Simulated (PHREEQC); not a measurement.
Part of a PHREEQC output (ion-association model, wateq4f.dat) (species under 1e-09 mol/kgw left out):

```
Initial solution 1.

-----------------------------Solution composition------------------------------

	Elements           Molality       Moles

	K                 8.300e-02   8.300e-02
	Ni                2.600e-04   2.600e-04
	P                 8.300e-02   8.300e-02
	S(6)              3.726e-02   3.726e-02

----------------------------Description of solution----------------------------

                                       pH  =   1.919      Charge balance
                                       pe  =   4.000
                        Activity of water  =   0.996
                 Ionic strength (mol/kgw)  =   1.156e-01
                       Mass of water (kg)  =   1.000e+00
                 Total alkalinity (eq/kg)  =  -7.400e-02
                       Temperature (°C)  =  25.00
                  Electrical balance (eq)  =  -1.388e-15
 Percent error, 100*(Cat-|An|)/(Cat+|An|)  =  -0.00
                               Iterations  =  11
                                  Total H  = 1.112524e+02
                                  Total O  = 5.598726e+01

----------------------------Distribution of species----------------------------

                                               Log       Log       Log    mole V
   Species          Molality    Activity  Molality  Activity     Gamma  cm³/mol

   H+              1.471e-02   1.206e-02    -1.832    -1.919    -0.086      0.00
   H2O             5.551e+01   9.964e-01     1.744    -0.002     0.000     18.07
K             8.300e-02
   K+              7.892e-02   5.946e-02    -1.103    -1.226    -0.123     (0)
   KSO4-           4.081e-03   3.181e-03    -2.389    -2.497    -0.108     (0)
   KHPO4-          2.111e-08   1.645e-08    -7.676    -7.784    -0.108     (0)
Ni            2.600e-04
   Ni+2            1.714e-04   6.124e-05    -3.766    -4.213    -0.447     (0)
   NiSO4           8.854e-05   9.092e-05    -4.053    -4.041     0.012     (0)
   Ni(SO4)2-2      1.040e-07   3.718e-08    -6.983    -7.430    -0.447     (0)
P             8.300e-02
   H3PO4           4.764e-02   4.893e-02    -1.322    -1.310     0.012     (0)
   H2PO4-          3.536e-02   2.756e-02    -1.452    -1.560    -0.108     (0)
   HPO4-2          3.955e-07   1.419e-07    -6.403    -6.848    -0.445     (0)
   KHPO4-          2.111e-08   1.645e-08    -7.676    -7.784    -0.108     (0)
S(6)          3.726e-02
   SO4-2           2.145e-02   7.615e-03    -1.669    -2.118    -0.450     (0)
   HSO4-           1.164e-02   8.927e-03    -1.934    -2.049    -0.115     (0)
   KSO4-           4.081e-03   3.181e-03    -2.389    -2.497    -0.108     (0)
   NiSO4           8.854e-05   9.092e-05    -4.053    -4.041     0.012     (0)
   Ni(SO4)2-2      1.040e-07   3.718e-08    -6.983    -7.430    -0.447     (0)

------------------------------Saturation indices-------------------------------

  Phase               SI** log IAP   log K(298 K,   1 atm)

  Bunsenite       -12.83     -0.38   12.45  NiO
  H2(g)           -11.84    -14.99   -3.15  H2
  H2O(g)           -1.51     -0.00    1.51  H2O
  Morenosite       -3.98     -6.34   -2.36  NiSO4:7H2O
  Ni(OH)2         -11.18     -0.38   10.80  Ni(OH)2
  Ni3(PO4)2       -15.89    -47.19  -31.30  Ni3(PO4)2
  Ni4(OH)6SO4     -39.47     -7.47   32.00  Ni4(OH)6SO4
  O2(g)           -59.52    -62.41   -2.89  O2
  Retgersite       -4.30     -6.34   -2.04  NiSO4:6H2O

**For a gas, SI = log10(fugacity). Fugacity = pressure * phi / 1 atm.
  For ideal gases, phi = 1.
```

**Question.** What share of the P does its main species hold, and what mean charge does dissolved P carry?

**Answer.** H3PO4 holds 57 % of the P; over all its species the charge per P is -0.43.

This is a speciation only: nothing precipitates in the calculation. H3PO4, which wateq4f.dat lacks, is added to it with the constant of phreeqc.dat. The database has no phosphate complexes of Ni. Rows of some solids may be left out of the saturation table. The pe isn't typed and stays at its default of 4, so the indices of metals, sulfur and redox gases mean little.
